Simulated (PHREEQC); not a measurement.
PHREEQC input (ion-association model, phreeqc.dat):

```
SOLUTION 1
  temp 20
  units mol/kgw
  pH 7 charge
  Cl 0.5916
  Cu(2) 0.0008
END
```

Output (species under 1e-10 mol/kgw left out):

```
Initial solution 1.

-----------------------------Solution composition------------------------------

	Elements           Molality       Moles

	Cl                5.916e-01   5.916e-01
	Cu(2)             8.000e-04   8.000e-04

----------------------------Description of solution----------------------------

                                       pH  =   0.348      Charge balance
                                       pe  =   4.000
    Specific Conductance (µS/cm,  20°C)  = 155314
                        Density (g/cm³)  =   1.00875
                               Volume (L)  =   1.01276
                        Activity of water  =   0.980
                 Ionic strength (mol/kgw)  =   5.920e-01
                       Mass of water (kg)  =   1.000e+00
                 Total alkalinity (eq/kg)  =  -5.900e-01
                       Temperature (°C)  =  20.00
                  Electrical balance (eq)  =   4.120e-11
 Percent error, 100*(Cat-|An|)/(Cat+|An|)  =   0.00
                               Iterations  =  10
                                  Total H  = 1.116024e+02
                                  Total O  = 5.550622e+01

----------------------------Distribution of species----------------------------

                                               Log       Log       Log    mole V
   Species          Molality    Activity  Molality  Activity     Gamma  cm³/mol

   H+              5.900e-01   4.486e-01    -0.229    -0.348    -0.119      0.00
   H2O             5.551e+01   9.799e-01     1.744    -0.009     0.000     18.05
Cl            5.916e-01
   Cl-             5.914e-01   3.791e-01    -0.228    -0.421    -0.193     18.56
   CuCl+           1.794e-04   1.149e-04    -3.746    -3.940    -0.194      3.09
   CuCl2           1.931e-05   2.213e-05    -4.714    -4.655     0.059     24.79
   CuCl3-          4.250e-08   2.721e-08    -7.372    -7.565    -0.194     (0)
   CuCl4-2         2.243e-10   4.595e-11    -9.649   -10.338    -0.689     (0)
Cu(2)         8.000e-04
   Cu+2            6.012e-04   1.444e-04    -3.221    -3.840    -0.619    -25.38
   CuCl+           1.794e-04   1.149e-04    -3.746    -3.940    -0.194      3.09
   CuCl2           1.931e-05   2.213e-05    -4.714    -4.655     0.059     24.79
   CuCl3-          4.250e-08   2.721e-08    -7.372    -7.565    -0.194     (0)
   CuCl4-2         2.243e-10   4.595e-11    -9.649   -10.338    -0.689     (0)

------------------------------Saturation indices-------------------------------

  Phase               SI** log IAP   log K(293 K,   1 atm)

  H2(g)            -8.74    -11.82   -3.09  H2
  H2O(g)           -1.64     -0.01    1.63  H2O
  O2(g)           -67.54    -70.39   -2.85  O2

**For a gas, SI = log10(fugacity). Fugacity = pressure * phi / 1 atm.
  For ideal gases, phi = 1.
```

This is a speciation only: nothing precipitates in the calculation. Rows of some solids may be left out of the saturation table. The pe isn't typed and stays at its default of 4, so the indices of metals, sulfur and redox gases mean little.
